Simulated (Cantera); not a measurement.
**Stirred combustor or abatement burner**

A perfectly stirred reactor is fed with C₂H₆ : O₂ : N₂ = 1 : 3.54 : 13.3 (molar parts), equivalence ratio 0.99, at 500000 Pa; it is adiabatic with a 375 K inlet, and is followed from long to short residence time, starting on the burning branch (τ in s: 0.05, 0.02, 0.0079, 0.0031, 0.0012, 0.00049, 0.0002, 7.8e-05, 3.1e-05).

Cantera simulation using GRI-Mech 3.0 (53 species, 325 reactions); the numbers are that mechanism's predictions, not measurements.

| τ (s) | T (K) | x C₂H₆ | x O₂ | x HCO | x CH₂O | x H₂O |
|---|---|---|---|---|---|---|
| 0.050 | 2325 | 1.13e-7 | 0.00625 | 1.28e-8 | 3.12e-7 | 0.158 |
| 0.020 | 2319 | 2.79e-7 | 0.00686 | 2.89e-8 | 7.00e-7 | 0.158 |
| 0.0079 | 2305 | 6.91e-7 | 0.00784 | 6.84e-8 | 1.47e-6 | 0.157 |
| 0.0031 | 2281 | 1.70e-6 | 0.00931 | 1.65e-7 | 2.83e-6 | 0.156 |
| 0.0012 | 2245 | 4.11e-6 | 0.0114 | 4.08e-7 | 5.24e-6 | 0.154 |
| 0.00049 | 2199 | 9.24e-6 | 0.0139 | 9.82e-7 | 9.55e-6 | 0.151 |
| 0.00020 | 2143 | 2.07e-5 | 0.0169 | 2.41e-6 | 1.85e-5 | 0.148 |
| 7.8e-5 | 2071 | 5.05e-5 | 0.0213 | 6.30e-6 | 4.08e-5 | 0.145 |
| 3.1e-5 | 1969 | 0.000151 | 0.0291 | 1.66e-5 | 0.000109 | 0.141 |
x: mole fraction; the columns are a selection and need not sum to one.
